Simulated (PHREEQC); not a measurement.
PHREEQC input (ion-association model, phreeqc.dat):

```
SOLUTION 1
  temp 25
  units mol/kgw
  pH 7 charge
  S(-2) 0.0034
END
```

Output (species under 1e-08 mol/kgw left out):

```
Initial solution 1.

-----------------------------Solution composition------------------------------

	Elements           Molality       Moles

	S(-2)             3.400e-03   3.400e-03

----------------------------Description of solution----------------------------

                                       pH  =   4.706      Charge balance
                                       pe  =   4.000
    Specific Conductance (µS/cm,  25°C)  = 8
                        Density (g/cm³)  =   0.99703
                               Volume (L)  =   1.00309
                        Activity of water  =   1.000
                 Ionic strength (mol/kgw)  =   1.976e-05
                       Mass of water (kg)  =   1.000e+00
                 Total alkalinity (eq/kg)  =   6.614e-21
                       Temperature (°C)  =  25.00
                  Electrical balance (eq)  =  -6.614e-21
 Percent error, 100*(Cat-|An|)/(Cat+|An|)  =  -0.00
                               Iterations  =   8
                                  Total H  = 1.110192e+02
                                  Total O  = 5.550622e+01

----------------------------Distribution of species----------------------------

                                               Log       Log       Log    mole V
   Species          Molality    Activity  Molality  Activity     Gamma  cm³/mol

   H+              1.976e-05   1.966e-05    -4.704    -4.706    -0.002      0.00
   H2O             5.551e+01   9.999e-01     1.744    -0.000     0.000     18.07
S(-2)         3.400e-03
   H2S             3.380e-03   3.380e-03    -2.471    -2.471     0.000     37.16
   HS-             1.976e-05   1.966e-05    -4.704    -4.706    -0.002     20.58

------------------------------Saturation indices-------------------------------

  Phase               SI** log IAP   log K(298 K,   1 atm)

  H2(g)           -17.46    -20.56   -3.10  H2
  H2O(g)           -1.50     -0.00    1.50  H2O
  H2S(g)           -1.42     -9.41   -7.99  H2S
  O2(g)           -48.36    -51.25   -2.89  O2
  Sulfur           10.06     14.94    4.88  S

**For a gas, SI = log10(fugacity). Fugacity = pressure * phi / 1 atm.
  For ideal gases, phi = 1.
```

Precipitation was switched off in this run. Complexes and solids missing from the database can't appear. Rows of some solids may be left out of the saturation table. The pe isn't typed and stays at its default of 4, so the indices of metals, sulfur and redox gases mean little.
